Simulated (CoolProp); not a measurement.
1-butene at 293.15 K and 0.179 MPa is throttled through a valve to 0.046 MPa with no heat exchange. Each further row changes one setting.

Computed with CoolProp (reference Helmholtz-energy equation of state, Lemmon 2005). It is a short technical equation, of lower accuracy than the large ones.

```tsv
case	temperature change (K)	final density (kg/m³)
as stated	-4.1	(withheld)
outlet pressure 0.0138 MPa	-5.1	(withheld)
outlet pressure 0.0598 MPa	(withheld)	(withheld)
```

Problem. What belongs in the gaps?

Solution. 
- as stated, final density (kg/m³): 1.09
- outlet pressure 0.0138 MPa, final density (kg/m³): 0.325
- outlet pressure 0.0598 MPa, temperature change (K): -3.7
- outlet pressure 0.0598 MPa, final density (kg/m³): 1.42
